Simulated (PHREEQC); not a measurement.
PHREEQC input (ion-association model, wateq4f.dat):

```
SOLUTION 1
  temp 43
  units mol/kgw
  pH 7 charge
  S(6) 0.499
  Li 0.058
  Mn(2) 0.28
END
```

Output (species under 1e-10 mol/kgw left out):

```
Initial solution 1.

-----------------------------Solution composition------------------------------

	Elements           Molality       Moles

	Li                5.800e-02   5.800e-02
	Mn(2)             2.800e-01   2.800e-01
	S(6)              4.990e-01   4.990e-01

----------------------------Description of solution----------------------------

                                       pH  =   1.130      Charge balance
                                       pe  =   4.000
                        Activity of water  =   0.986
                 Ionic strength (mol/kgw)  =   7.385e-01
                       Mass of water (kg)  =   1.000e+00
                 Total alkalinity (eq/kg)  =  -3.800e-01
                       Temperature (°C)  =  43.00
                  Electrical balance (eq)  =   1.442e-11
 Percent error, 100*(Cat-|An|)/(Cat+|An|)  =   0.00
                               Iterations  =  11
                                  Total H  = 1.113924e+02
                                  Total O  = 5.750222e+01

----------------------------Distribution of species----------------------------

                                               Log       Log       Log    mole V
   Species          Molality    Activity  Molality  Activity     Gamma  cm³/mol

   H+              9.932e-02   7.412e-02    -1.003    -1.130    -0.127      0.00
   H2O             5.551e+01   9.861e-01     1.744    -0.006     0.000     18.18
Li            5.800e-02
   Li+             5.400e-02   3.674e-02    -1.268    -1.435    -0.167     (0)
   LiSO4-          3.999e-03   2.601e-03    -2.398    -2.585    -0.187     (0)
Mn(2)         2.800e-01
   Mn+2            1.627e-01   3.488e-02    -0.789    -1.457    -0.669     (0)
   MnSO4           1.173e-01   1.390e-01    -0.931    -0.857     0.074     (0)
S(6)          4.990e-01
   HSO4-           2.807e-01   1.777e-01    -0.552    -0.750    -0.199     (0)
   MnSO4           1.173e-01   1.390e-01    -0.931    -0.857     0.074     (0)
   SO4-2           9.704e-02   1.621e-02    -1.013    -1.790    -0.777     (0)
   LiSO4-          3.999e-03   2.601e-03    -2.398    -2.585    -0.187     (0)

------------------------------Saturation indices-------------------------------

  Phase               SI** log IAP   log K(316 K,   1 atm)

  Birnessite      -32.55     11.05   43.60  MnO2
  H2(g)           -10.26    -13.48   -3.22  H2
  H2O(g)           -1.08     -0.01    1.07  H2O
  Hausmannite     -44.19     12.64   56.83  Mn3O4
  Manganite       -19.42      5.92   25.34  MnOOH
  MnSO4            -5.27     -3.25    2.02  MnSO4
  Nsutite         -31.51     11.05   42.56  MnO2
  O2(g)           -56.95    -59.95   -3.00  O2
  Pyrochroite     -14.41      0.79   15.20  Mn(OH)2
  Pyrolusite      -27.61     11.05   38.66  MnO2

**For a gas, SI = log10(fugacity). Fugacity = pressure * phi / 1 atm.
  For ideal gases, phi = 1.
```

This is a speciation only: nothing precipitates in the calculation. Ionic strength above about 0.7 mol/kgw puts this run outside the model's range. Complexes and solids missing from the database can't appear. Away from 25 °C the constants follow the database's enthalpies or fits; those with neither stay at their 25 °C values. Rows of some solids may be left out of the saturation table. The pe isn't typed and stays at its default of 4, so the indices of metals, sulfur and redox gases mean little. Solids whose constants lack an enthalpy keep their 25 °C log K in the table.
